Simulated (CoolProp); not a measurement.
The fluid at 313.55 K and 1.49 MPa is throttled through a valve to 0.483 MPa with no heat exchange. The same conditions are run with several fluids, on thermodynamics alone (safety and materials aside).

Values from CoolProp's reference Helmholtz-energy equation of state of each fluid (octamethylcyclotetrasiloxane (D4): Thol 2015; n-octane: Beckmüller 2019; dodecamethylpentasiloxane (MD3M): Thol 2019; n-hexane: Thol 2019; n-dodecane: Lemmon 2004).

```json
[
 {"fluid": "octamethylcyclotetrasiloxane (D4)", "final density (kg/m³)": "933"},
 {"fluid": "n-octane", "final density (kg/m³)": "686"},
 {"fluid": "dodecamethylpentasiloxane (MD3M)", "final density (kg/m³)": "855"},
 {"fluid": "n-hexane", "final density (kg/m³)": "641"},
 {"fluid": "n-dodecane", "final density (kg/m³)": "734"}
]
```
